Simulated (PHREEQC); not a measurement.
Make-up at 25 °C: 1.3 mol/kgw H2SO4 and 0.18 mol/kgw SrCl2. Closed to the air; pH follows from the charge balance.

All values are PHREEQC results (Pitzer model, pitzer.dat), not measurements.

```tsv
quantity	before	after
pH	-0.35	0.09
ionic strength (mol/kgw)	2.38	1.48
SO4-2 (mol/kgw)	0.270	0.144
```

Q: What was changed between the two runs?
A. H2SO4 from 1.3 to 0.65 mol/kgw
B. SrCl2 replaced by KCl at the same molality
C. H2SO4 from 1.3 to 1.43 mol/kgw
D. SrCl2 replaced by MgCl2 at the same molality
E. H2SO4 replaced by NaHSO4 at the same molality

A: A, H2SO4 from 1.3 to 0.65 mol/kgw

Precipitation was switched off in this run. Some of these states are supersaturated (in Celestite, for instance). In brines, pH and single-ion activities rest on the MacInnes convention.
